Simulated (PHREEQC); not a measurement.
PHREEQC input (ion-association model, phreeqc.dat):

```
SOLUTION 1
  temp 80
  units mol/kgw
  pH 7 charge
  Cl 0.0029
  S(6) 0.000114
  Al 7.6e-05
END
```

Output (species under 1e-12 mol/kgw left out):

```
Initial solution 1.

-----------------------------Solution composition------------------------------

	Elements           Molality       Moles

	Al                7.600e-05   7.600e-05
	Cl                2.900e-03   2.900e-03
	S(6)              1.140e-04   1.140e-04

----------------------------Description of solution----------------------------

                                       pH  =   2.572      Charge balance
                                       pe  =   4.000
    Specific Conductance (µS/cm,  80°C)  = 2974
                        Density (g/cm³)  =   0.97185
                               Volume (L)  =   1.02908
                        Activity of water  =   1.000
                 Ionic strength (mol/kgw)  =   3.308e-03
                       Mass of water (kg)  =   1.000e+00
                 Total alkalinity (eq/kg)  =  -2.900e-03
                       Temperature (°C)  =  80.00
                  Electrical balance (eq)  =   5.388e-15
 Percent error, 100*(Cat-|An|)/(Cat+|An|)  =   0.00
                               Iterations  =  15
                                  Total H  = 1.110153e+02
                                  Total O  = 5.550668e+01

----------------------------Distribution of species----------------------------

                                               Log       Log       Log    mole V
   Species          Molality    Activity  Molality  Activity     Gamma  cm³/mol

   H+              2.856e-03   2.678e-03    -2.544    -2.572    -0.028      0.00
   OH-             1.033e-10   9.624e-11    -9.986   -10.017    -0.031     -4.62
   H2O             5.551e+01   9.999e-01     1.744    -0.000     0.000     18.54
Al            7.600e-05
   Al+3            6.223e-05   3.487e-05    -4.206    -4.458    -0.252    -46.66
   AlSO4+          9.182e-06   8.565e-06    -5.037    -5.067    -0.030     (0)
   AlOH+2          4.234e-06   3.220e-06    -5.373    -5.492    -0.119    -30.25
   Al(OH)2+        3.307e-07   3.088e-07    -6.481    -6.510    -0.030     (0)
   Al(SO4)2-       1.533e-08   1.430e-08    -7.815    -7.845    -0.030     (0)
   AlHSO4+2        6.046e-09   4.565e-09    -8.219    -8.341    -0.122     (0)
   Al(OH)3         2.746e-10   2.749e-10    -9.561    -9.561     0.000     (0)
Cl            2.900e-03
   Cl-             2.900e-03   2.703e-03    -2.538    -2.568    -0.031     17.39
S(6)          1.140e-04
   SO4-2           5.608e-05   4.255e-05    -4.251    -4.371    -0.120     15.12
   HSO4-           4.870e-05   4.540e-05    -4.312    -4.343    -0.030     41.31
   AlSO4+          9.182e-06   8.565e-06    -5.037    -5.067    -0.030     (0)
   Al(SO4)2-       1.533e-08   1.430e-08    -7.815    -7.845    -0.030     (0)
   AlHSO4+2        6.046e-09   4.565e-09    -8.219    -8.341    -0.122     (0)

------------------------------Saturation indices-------------------------------

  Phase               SI** log IAP   log K(353 K,   1 atm)

  Al(OH)3(a)       -4.52      3.26    7.77  Al(OH)3
  Gibbsite         -2.25      3.26    5.51  Al(OH)3
  H2(g)           -13.37    -16.50   -3.13  H2
  H2O(g)           -0.33     -0.00    0.33  H2O
  O2(g)           -41.30    -44.40   -3.11  O2

**For a gas, SI = log10(fugacity). Fugacity = pressure * phi / 1 atm.
  For ideal gases, phi = 1.
```

This is a speciation only: nothing precipitates in the calculation. At this temperature some constants are extrapolated from 25 °C, and those without enthalpy data are left unchanged. Rows of some solids may be left out of the saturation table. The pe isn't typed and stays at its default of 4, so the indices of metals, sulfur and redox gases mean little. Solids whose constants lack an enthalpy keep their 25 °C log K in the table.
